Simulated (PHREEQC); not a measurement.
0.74 g of hydrous ferric oxide (600 m²/g; 0.2 weak and 0.005 strong sites per Fe, Dzombak-Morel constants, diffuse double layer) in 1 kg of water with 0.3 mol/kgw of an inert sodium salt and 3.8e-05 mol MnCl2 and 4.2e-05 mol NaAsO2, at 25 °C; the pH is set by adding NaOH or the inert anion's acid. The system is closed to oxygen. CO2 from the air is kept out. Precipitation was switched off in this run.

Equilibrium calculation in PHREEQC: ion-association model, wateq4f.dat.

```csv
pH,Mn sorbed (%),As sorbed (%),surface charge σ (C/m²),surface potential ψ (mV)
4,0.0,96.2,0.342,122
4.67,0.0,98.7,0.298,115
5.33,[?],99.4,0.227,102
6,9.3,99.6,0.153,82
6.67,[?],99.7,0.092,59
7.33,86.6,99.7,0.046,[?]
8,98.6,99.7,0.008,7
8.67,99.9,99.6,-0.028,-22
9.33,100.0,99.0,-0.070,-49
10,100.0,95.9,-0.126,-73
10.67,100.0,79.0,[?],-94
11.33,100.0,[?],-0.270,-110
12,100.0,3.4,-0.325,-118
```

Complete the blanks.


- 5.33, Mn sorbed (%): 0.7
- 6.67, Mn sorbed (%): 48.2
- 7.33, surface potential ψ (mV): 34
- 10.67, surface charge σ (C/m²): -0.196
- 11.33, As sorbed (%): 31.4

Species that the database lacks are ignored.
